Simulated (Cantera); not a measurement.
# Equilibrium for carbothermic reduction: SiO2 + C + H2

A closed system holds: 1 mol SiO2, 0.51 mol C, 3.3 mol H2.

Cantera equilibrium calculation (NASA polynomials, part measured and part estimated; ideal gas, pure solids and liquids). Candidate condensed phases: C, C6H6, C7H8, C8H18, H2O, Si, SiC, SiO2; 123 gas species. Mutual solubility and eutectic melting of coexisting phases are not modelled. The tables hold silica as quartz up to 1696 K and as liquid above; real silica turns to tridymite and cristobalite and melts near 1996 K. The numbers say what is thermodynamically allowed, not how fast it happens.

Task: Map the stable condensed phases over T = 1100, 1200, 1300, 1400, 1500, 1600, 1700, 1800, 1900, 2000, 2100, 2200 °C and P in Pa = 10, 36, 130, 460, 1700, 6000, 22000, 77000, 280000, 1000000.

Result: 
```
T in °C \ P in Pa
              10      36     130     460    1700    6000   22000   77000  280000 1000000
   2200        A       A       A       A       A       A       A       B       B       B
   2100        A       A       A       A       A       A       A       B       B       B
   2000        A       A       A       A       A       A       B       B       B       B
   1900        A       A       A       A       A       B       B       B       B       B
   1800        A       A       A       A       B       B       B       B       B       C
   1700        A       A       A       B       B       B       B       B       C       C
   1600        A       B       B       B       B       B       B       C       C       C
   1500        B       B       B       B       B       B       C       C       C       D
   1400        B       B       B       B       B       C       C       C       C       D
   1300        B       B       B       B       C       C       C       D       D       D
   1200        B       B       C       C       C       C       D       D       D       D
   1100        B       C       C       C       C       D       D       D       D       D
```
A: gas only; B: SiO2; C: SiC + SiO2; D: C + SiC + SiO2.
